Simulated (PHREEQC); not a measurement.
Predominance of As at 25 °C: total As 3e-05 mol/kgw, in an inert sodium salt; pH is set by adding NaOH or an inert acid, and the ionic strength runs from 0.0011 to 0.14 mol/kgw over the map. No CO2 enters from the air. The second axis is pe, inside the stability field of water, with full redox equilibrium. Solids allowed: Arsenolite, As_native. Others were left out.  Each point names the form that holds most of the As.

Equilibrium calculation in PHREEQC: ion-association model, wateq4f.dat.

Question: Which form predominates at each of these points? (1) pH 10, pe 2 (Eh 0.12 V); (2) pH 1, pe 17 (Eh 1.01 V); (3) pH 6, pe 11 (Eh 0.65 V); (4) pH 9, pe 3.5 (Eh 0.21 V); (5) pH 4, pe 14 (Eh 0.83 V); (6) pH 5, pe 0.5 (Eh 0.03 V).

Answer: (1) HAsO4-2; (2) H3AsO4 (aq); (3) H2AsO4-; (4) HAsO4-2; (5) H2AsO4-; (6) H3AsO3 (aq).

Phases and species missing from the database can't appear, and slow reactions may keep a real system off this map.
